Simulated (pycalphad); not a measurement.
Computed with pycalphad from the COST 507 light-alloy database (1999), at 1 atm. The data set is of 1999 and partly superseded. Amounts are mole fractions of atoms. Kinetics are ignored, which matters at the lower temperatures.

Question: Give the equilibrium state of Mg-1.629Cu-0.6058Si (wt.%) at 350 K.

Answer: 
```
T = 350.00 K, P = 101325 Pa, N = 1 mol of atoms
G = -12024 J/mol, H = 779 J/mol, S = 36.58 J/(mol K)  (SER reference)
chemical potentials (J/mol): Mg -11542, Cu -39675, Si -69062
phase             fraction      x(Mg)      x(Cu)      x(Si)
HCP_A3              0.9652     1.0000   3.35e-08      1e-14
CUMG2               0.0189     0.6667     0.3333       none
MG2SI               0.0159     0.6667       none     0.3333
```

Question: Give the equilibrium state of Mg-1.629Cu-0.6058Si (wt.%) at 775 K.

Answer: HCP_A3, fraction 0.945, with 0.11 Cu, <0.01 Si wt.%; LIQUID, fraction 0.041, with 30.8 Cu, 1.4 Si wt.%; MG2SI, fraction 0.014, with no Cu, 36.6 Si wt.%.

Database names, with the compositions (at.%) that they take in these runs: MG2SI: Mg 67 Si 33; CUMG2: Mg 67 Cu 33. HCP_A3 is hcp. An entry "none" or "no" means that the model of the phase leaves that element out.
